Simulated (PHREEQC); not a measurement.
Predominance of Cd at 25 °C: total Cd 0.0002 mol/kgw, in an inert sodium salt; pH is set by adding NaOH or an inert acid, and the ionic strength runs from 0.011 to 0.54 mol/kgw over the map. No CO2 enters from the air. The second axis is log10 of total C(4) in mol/kgw; Cd is present as Cd, under 0.21 atm of O2. Solids allowed: Cd(OH)2, Otavite. Others were left out.  Each point names the form that holds most of the Cd.

All values are PHREEQC results (ion-association model, wateq4f.dat), not measurements.

Q: At log total C(4) = -1, how does the predominant form change with pH (grid from 4 to 13, step 0.56)?

A: Cd+2 at pH 4 to 4.56; Otavite (solid) at pH 5.12 to 11.31; Cd(OH)2 (solid) at pH 11.88 to 13.

Q: At log total C(4) = -3.5, how does the predominant form change with pH (grid from 4 to 13, step 0.56)?

A: Cd+2 at pH 4 to 6.25; Otavite (solid) at pH 6.81 to 10.75; Cd(OH)2 (solid) at pH 11.31 to 13.

Phases and species missing from the database can't appear, and slow reactions may keep a real system off this map.
